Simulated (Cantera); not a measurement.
A freely propagating, adiabatic, planar premixed flame of 6.70 % C2H6, 19.6 % O2, 73.7 % N2, unburnt at 300 K and 0.110 bar; mixture-averaged transport, grid criteria slope 0.08 and curve 0.16, no radiation.

Cantera simulation using GRI-Mech 3.0 (53 species, 325 reactions); the numbers are that mechanism's predictions, not measurements. Burning velocities carry a grid error of a few per cent, more on coarse grids.

### Question
Predict: laminar burning velocity; thermal thickness; peak x(HO2); peak x(CH3); peak x(O).

### Answer
```
Property                     Result
------------------------  ---------
laminar burning velocity  56.2 cm/s
thermal thickness           2.67 mm
peak x(HO2)                0.000169
peak x(CH3)                 0.00565
peak x(O)                   0.00313
```
